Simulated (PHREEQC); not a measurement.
PHREEQC input (ion-association model, wateq4f.dat):

```
SOLUTION 1
  temp 25
  units mmol/kgw
  pH 7 charge
  Cl 140
  Zn 70
  Na 17
  S(6) 30
  Mn(2) 30
END
```

Output (species under 1e-12 mol/kgw left out):

```
Initial solution 1.

-----------------------------Solution composition------------------------------

	Elements           Molality       Moles

	Cl                1.400e-01   1.400e-01
	Mn(2)             3.000e-02   3.000e-02
	Na                1.700e-02   1.700e-02
	S(6)              3.000e-02   3.000e-02
	Zn                7.000e-02   7.000e-02

----------------------------Description of solution----------------------------

                                       pH  =   8.212      Charge balance
                                       pe  =   4.000
                        Activity of water  =   0.996
                 Ionic strength (mol/kgw)  =   2.315e-01
                       Mass of water (kg)  =   1.000e+00
                 Total alkalinity (eq/kg)  =   1.700e-02
                       Temperature (°C)  =  25.00
                  Electrical balance (eq)  =   5.312e-12
 Percent error, 100*(Cat-|An|)/(Cat+|An|)  =   0.00
                               Iterations  =  10
                                  Total H  = 1.110294e+02
                                  Total O  = 5.564322e+01

----------------------------Distribution of species----------------------------

                                               Log       Log       Log    mole V
   Species          Molality    Activity  Molality  Activity     Gamma  cm³/mol

   OH-             2.336e-06   1.624e-06    -5.632    -5.790    -0.158     (0)
   H+              7.752e-09   6.139e-09    -8.111    -8.212    -0.101      0.00
   H2O             5.551e+01   9.957e-01     1.744    -0.002     0.000     18.07
Cl            1.400e-01
   Cl-             1.256e-01   8.802e-02    -0.901    -1.055    -0.155     (0)
   ZnOHCl          5.771e-03   6.087e-03    -2.239    -2.216     0.023     (0)
   ZnCl+           4.313e-03   3.051e-03    -2.365    -2.516    -0.150     (0)
   MnCl+           3.423e-03   2.496e-03    -2.466    -2.603    -0.137     (0)
   ZnCl2           2.666e-04   2.812e-04    -3.574    -3.551     0.023     (0)
   MnCl2           9.093e-05   9.591e-05    -4.041    -4.018     0.023     (0)
   ZnCl3-          3.926e-05   2.777e-05    -4.406    -4.556    -0.150     (0)
   ZnCl4-2         4.330e-06   1.225e-06    -5.364    -5.912    -0.548     (0)
   MnCl3-          3.188e-06   2.325e-06    -5.496    -5.634    -0.137     (0)
Mn(2)         3.000e-02
   Mn+2            2.221e-02   6.962e-03    -1.653    -2.157    -0.504     (0)
   MnSO4           4.233e-03   4.465e-03    -2.373    -2.350     0.023     (0)
   MnCl+           3.423e-03   2.496e-03    -2.466    -2.603    -0.137     (0)
   MnCl2           9.093e-05   9.591e-05    -4.041    -4.018     0.023     (0)
   MnOH+           3.979e-05   2.902e-05    -4.400    -4.537    -0.137     (0)
   MnCl3-          3.188e-06   2.325e-06    -5.496    -5.634    -0.137     (0)
Na            1.700e-02
   Na+             1.670e-02   1.229e-02    -1.777    -1.910    -0.133     (0)
   NaSO4-          3.015e-04   2.222e-04    -3.521    -3.653    -0.132     (0)
S(6)          3.000e-02
   SO4-2           1.302e-02   3.607e-03    -1.885    -2.443    -0.558     (0)
   ZnSO4           1.032e-02   1.089e-02    -1.986    -1.963     0.023     (0)
   MnSO4           4.233e-03   4.465e-03    -2.373    -2.350     0.023     (0)
   Zn(SO4)2-2      1.060e-03   3.192e-04    -2.975    -3.496    -0.521     (0)
   NaSO4-          3.015e-04   2.222e-04    -3.521    -3.653    -0.132     (0)
   HSO4-           2.995e-09   2.153e-09    -8.524    -8.667    -0.143     (0)
Zn            7.000e-02
   Zn+2            4.109e-02   1.288e-02    -1.386    -1.890    -0.504     (0)
   ZnSO4           1.032e-02   1.089e-02    -1.986    -1.963     0.023     (0)
   ZnOHCl          5.771e-03   6.087e-03    -2.239    -2.216     0.023     (0)
   ZnCl+           4.313e-03   3.051e-03    -2.365    -2.516    -0.150     (0)
   Zn(OH)2         4.043e-03   4.265e-03    -2.393    -2.370     0.023     (0)
   ZnOH+           3.091e-03   2.290e-03    -2.510    -2.640    -0.130     (0)
   Zn(SO4)2-2      1.060e-03   3.192e-04    -2.975    -3.496    -0.521     (0)
   ZnCl2           2.666e-04   2.812e-04    -3.574    -3.551     0.023     (0)
   ZnCl3-          3.926e-05   2.777e-05    -4.406    -4.556    -0.150     (0)
   ZnCl4-2         4.330e-06   1.225e-06    -5.364    -5.912    -0.548     (0)
   Zn(OH)3-        2.952e-06   2.187e-06    -5.530    -5.660    -0.130     (0)
   Zn(OH)4-2       1.866e-10   5.622e-11    -9.729   -10.250    -0.521     (0)

------------------------------Saturation indices-------------------------------

  Phase               SI** log IAP   log K(298 K,   1 atm)

  Bianchite        -2.58     -4.34   -1.76  ZnSO4:6H2O
  Birnessite       -4.91     38.69   43.60  MnO2
  Goslarite        -2.39     -4.35   -1.96  ZnSO4:7H2O
  H2(g)           -24.42    -27.57   -3.15  H2
  H2O(g)           -1.51     -0.00    1.51  H2O
  Halite           -4.55     -2.97    1.58  NaCl
  Hausmannite       6.19     67.22   61.03  Mn3O4
  Manganite         1.13     26.47   25.34  MnOOH
  Mirabilite       -5.17     -6.28   -1.11  Na2SO4:10H2O
  MnCl2:4H2O       -6.99     -4.28    2.71  MnCl2:4H2O
  MnSO4            -7.27     -4.60    2.67  MnSO4
  Nsutite          -3.88     38.69   42.56  MnO2
  O2(g)           -34.34    -37.24   -2.89  O2
  Pyrochroite      -0.94     14.26   15.20  Mn(OH)2
  Pyrolusite       -2.69     38.69   41.38  MnO2
  Thenardite       -6.08     -6.26   -0.18  Na2SO4
  Zincite(c)        3.39     14.53   11.14  ZnO
  Zincosite        -7.34     -4.33    3.01  ZnSO4
  Zn(OH)2-a         2.08     14.53   12.45  Zn(OH)2
  Zn(OH)2-b         2.78     14.53   11.75  Zn(OH)2
  Zn(OH)2-c         2.33     14.53   12.20  Zn(OH)2
  Zn(OH)2-e         3.03     14.53   11.50  Zn(OH)2
  Zn(OH)2-g         2.82     14.53   11.71  Zn(OH)2
  Zn2(OH)2SO4       2.70     10.20    7.50  Zn2(OH)2SO4
  Zn2(OH)3Cl        4.59     19.79   15.20  Zn2(OH)3Cl
  Zn3O(SO4)2      -13.15      5.87   19.02  ZnO:2ZnSO4
  Zn4(OH)6SO4      10.86     39.26   28.40  Zn4(OH)6SO4
  Zn5(OH)8Cl2      15.62     54.12   38.50  Zn5(OH)8Cl2
  ZnCl2           -11.03     -4.00    7.03  ZnCl2
  ZnMetal         -35.65     -9.89   25.76  Zn
  ZnO(a)            3.22     14.53   11.31  ZnO
  ZnSO4:H2O        -3.76     -4.33   -0.57  ZnSO4:H2O

**For a gas, SI = log10(fugacity). Fugacity = pressure * phi / 1 atm.
  For ideal gases, phi = 1.
```

No solid was allowed to form. Saturation is exceeded, for instance for Zn5(OH)8Cl2, Zn(OH)2-e; the values hold only as long as no solid forms. Rows of some solids may be left out of the saturation table. The pe isn't typed and stays at its default of 4, so the indices of metals, sulfur and redox gases mean little.
